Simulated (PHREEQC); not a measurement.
Part of a PHREEQC output (ion-association model, wateq4f.dat) (species under 1e-09 mol/kgw left out):

```
Initial solution 1.

-----------------------------Solution composition------------------------------

	Elements           Molality       Moles

	Ca                9.000e-03   9.000e-03
	Cl                1.836e-02   1.836e-02
	Li                3.600e-04   3.600e-04
	Na                4.800e-03   4.800e-03
	S(6)              2.400e-03   2.400e-03

----------------------------Description of solution----------------------------

                                       pH  =   7.072      Charge balance
                                       pe  =   4.000
                        Activity of water  =   0.999
                 Ionic strength (mol/kgw)  =   3.162e-02
                       Mass of water (kg)  =   1.000e+00
                 Total alkalinity (eq/kg)  =  -2.966e-18
                       Temperature (°C)  =  20.00
                  Electrical balance (eq)  =   5.169e-16
 Percent error, 100*(Cat-|An|)/(Cat+|An|)  =   0.00
                               Iterations  =   4
                                  Total H  = 1.110124e+02
                                  Total O  = 5.551582e+01

----------------------------Distribution of species----------------------------

                                               Log       Log       Log    mole V
   Species          Molality    Activity  Molality  Activity     Gamma  cm³/mol

   H+              9.712e-08   8.479e-08    -7.013    -7.072    -0.059      0.00
   OH-             9.505e-08   8.003e-08    -7.022    -7.097    -0.075     (0)
   H2O             5.551e+01   9.994e-01     1.744    -0.000     0.000     18.05
Ca            9.000e-03
   Ca+2            8.276e-03   4.410e-03    -2.082    -2.356    -0.273     (0)
   CaSO4           7.238e-04   7.290e-04    -3.140    -3.137     0.003     (0)
   CaOH+           1.006e-08   8.628e-09    -7.997    -8.064    -0.067     (0)
Cl            1.836e-02
   Cl-             1.836e-02   1.548e-02    -1.736    -1.810    -0.074     (0)
Li            3.600e-04
   Li+             3.586e-04   3.076e-04    -3.445    -3.512    -0.067     (0)
   LiSO4-          1.369e-06   1.167e-06    -5.863    -5.933    -0.070     (0)
Na            4.800e-03
   Na+             4.780e-03   4.063e-03    -2.321    -2.391    -0.071     (0)
   NaSO4-          2.005e-05   1.713e-05    -4.698    -4.766    -0.068     (0)
S(6)          2.400e-03
   SO4-2           1.655e-03   8.688e-04    -2.781    -3.061    -0.280     (0)
   CaSO4           7.238e-04   7.290e-04    -3.140    -3.137     0.003     (0)
   NaSO4-          2.005e-05   1.713e-05    -4.698    -4.766    -0.068     (0)
   LiSO4-          1.369e-06   1.167e-06    -5.863    -5.933    -0.070     (0)
   HSO4-           7.583e-09   6.436e-09    -8.120    -8.191    -0.071     (0)

------------------------------Saturation indices-------------------------------

  Phase               SI** log IAP   log K(293 K,   1 atm)

  Gypsum           -0.84     -5.42   -4.58  CaSO4:2H2O
  H2(g)           -22.14    -25.27   -3.13  H2
  H2O(g)           -1.64     -0.00    1.64  H2O
  Halite           -5.77     -4.20    1.57  NaCl
  Mirabilite       -6.49     -7.85   -1.35  Na2SO4:10H2O
  O2(g)           -40.62    -43.48   -2.85  O2
  Portlandite     -11.40     11.79   23.19  Ca(OH)2
  Thenardite       -7.67     -7.84   -0.17  Na2SO4

**For a gas, SI = log10(fugacity). Fugacity = pressure * phi / 1 atm.
  For ideal gases, phi = 1.
```

Problem. What share of the Ca does its main species hold, and what mean charge does dissolved Ca carry?

Solution. Ca+2 holds 92 % of the Ca; over all its species the charge per Ca is 1.84.

Precipitation was switched off in this run. Rows of some solids may be left out of the saturation table. The pe isn't typed and stays at its default of 4, so the indices of metals, sulfur and redox gases mean little.
